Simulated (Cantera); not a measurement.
Input: 1 mol CHF3, 0.048 mol CH4, 3.6 mol H2, at 2323.15 K and 10.0 Torr.

Equilibrium computed with Cantera from the NASA thermochemical tables; the gas is ideal and each condensed phase is pure. Candidate condensed phases: C, C6H6, C7H8, C8H18; 95 gas species. The numbers say what is thermodynamically allowed, not how fast it happens.

Base state: HF 0.510, H2 0.426, H 0.0616, C2H2 (acetylene) 0.00206, F 9.40e-5, C2H 1.43e-5 (mole fractions); condensed: C(graphite).

What changes in the equilibrium state with this change: pressure from 10.0 Torr to 2.55 Torr?


| species | before | after |
|---|---|---|
| HF | 0.510 | 0.496 |
| H2 | 0.426 | 0.386 |
| H | 0.0616 | 0.116 |
| F | 9.40e-5 | 0.000190 |
| C2H | 1.43e-5 | 2.69e-5 |
| C(graphite), mol | 1.02 | 1.02 |

What changes in the equilibrium state with this change: pressure from 10.0 Torr to 750 Torr?


```json
[
 {"species": "HF", "before": "0.510", "after": "0.525"},
 {"species": "H2", "before": "0.426", "after": "0.465"},
 {"species": "H", "before": "0.0616", "after": "0.00744"},
 {"species": "CH4", "before": "4.95e-7", "after": "4.44e-5"},
 {"species": "CH3", "before": "1.34e-6", "after": "1.32e-5"},
 {"species": "C(graphite), mol", "before": "1.02", "after": "1.02"}
]
```
